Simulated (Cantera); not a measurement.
A perfectly stirred reactor is fed with C2H4 : O2 : N2 = 0.03 : 0.0022 : 1 (molar parts), equivalence ratio 41, at 4.93 atm; it is held at 1348 K, and followed from long to short residence time.

Detailed kinetics in Cantera: GRI-Mech 3.0 (53 species, 325 reactions). GRI-Mech 3.0 was tuned for natural gas; its chemistry of ethylene as a main component is partial and can be far from experiment. GRI-Mech 3.0 stops at C3 and has no aromatics, soot or wall deposition, so with more carbon than oxygen in the feed, carbon stays in small species such as C2H2 where larger ones or solid carbon would form.

x: mole fraction; the columns are a selection and need not sum to one.

```json
[
 {"τ (s)": "27", "x C2H4": "0.00291", "x O2": "?", "x HO2": "5.97e-10", "x O": "2.52e-12", "x CH2O": "1.51e-7", "x C2H2": "0.0206", "x CH3": "1.24e-6"},
 {"τ (s)": "6.2", "x C2H4": "0.00342", "x O2": "?", "x HO2": "2.44e-9", "x O": "1.07e-11", "x CH2O": "4.31e-7", "x C2H2": "0.0209", "x CH3": "1.35e-6"},
 {"τ (s)": "1.4", "x C2H4": "0.00413", "x O2": "?", "x HO2": "9.46e-9", "x O": "4.64e-11", "x CH2O": "1.08e-6", "x C2H2": "0.0207", "x CH3": "1.72e-6"},
 {"τ (s)": "0.33", "x C2H4": "0.00518", "x O2": "?", "x HO2": "3.22e-8", "x O": "1.94e-10", "x CH2O": "2.57e-6", "x C2H2": "0.0200", "x CH3": "2.60e-6"},
 {"τ (s)": "0.078", "x C2H4": "0.00716", "x O2": "?", "x HO2": "9.70e-8", "x O": "8.11e-10", "x CH2O": "6.12e-6", "x C2H2": "0.0183", "x CH3": "4.52e-6"},
 {"τ (s)": "0.018", "x C2H4": "0.0108", "x O2": "?", "x HO2": "2.64e-7", "x O": "3.48e-9", "x CH2O": "1.50e-5", "x C2H2": "0.0148", "x CH3": "8.60e-6"},
 {"τ (s)": "0.0042", "x C2H4": "0.0162", "x O2": "?", "x HO2": "6.44e-7", "x O": "1.47e-8", "x CH2O": "3.58e-5", "x C2H2": "0.00997", "x CH3": "1.67e-5"},
 {"τ (s)": "0.00097", "x C2H4": "0.0215", "x O2": "?", "x HO2": "1.50e-6", "x O": "5.82e-8", "x CH2O": "7.55e-5", "x C2H2": "0.00529", "x CH3": "3.16e-5"}
]
```

Q: Fill in the missing entries.

A: 
- 27, x O2: 3.39e-6
- 6.2, x O2: 9.17e-6
- 1.4, x O2: 2.16e-5
- 0.33, x O2: 4.66e-5
- 0.078, x O2: 9.50e-5
- 0.018, x O2: 0.000183
- 0.0042, x O2: 0.000332
- 0.00097, x O2: 0.000602
